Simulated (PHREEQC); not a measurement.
# Brackish or sea water: speciation

A made-up water analysis in mmol/kgw, 41 °C, pH 7.14, pe 8.2:

```json
[
 {"constituent": "Na", "mmol/kgw": "218"},
 {"constituent": "K", "mmol/kgw": "0.0317"},
 {"constituent": "Ca", "mmol/kgw": "6.1"},
 {"constituent": "Mg", "mmol/kgw": "31.5"},
 {"constituent": "Cl", "mmol/kgw": "241"},
 {"constituent": "S(6)", "mmol/kgw": "24.3"},
 {"constituent": "Alkalinity (meq/kgw)", "mmol/kgw": "0.885"},
 {"constituent": "Br", "mmol/kgw": "0.769"},
 {"constituent": "Sr", "mmol/kgw": "3.17"},
 {"constituent": "O(0) (counted as O atoms)", "mmol/kgw": "0.52"}
]
```

Valence states are taken as typed.

Computed with PHREEQC (ion-association model, wateq4f.dat).

This is a speciation only: nothing precipitates in the calculation.

Problem. Predict the ionic strength, activity of water.

Solution. ionic strength 0.320 mol/kgw; activity of water 0.991.

Problem. In which forms is Ca present?

Solution. Ca+2 85 %, CaSO4 15 % of the Ca.

Examples of supersaturated solids here: Celestite. Others may be too. Species that the database lacks are ignored. Constants without temperature data keep their 25 °C values here.
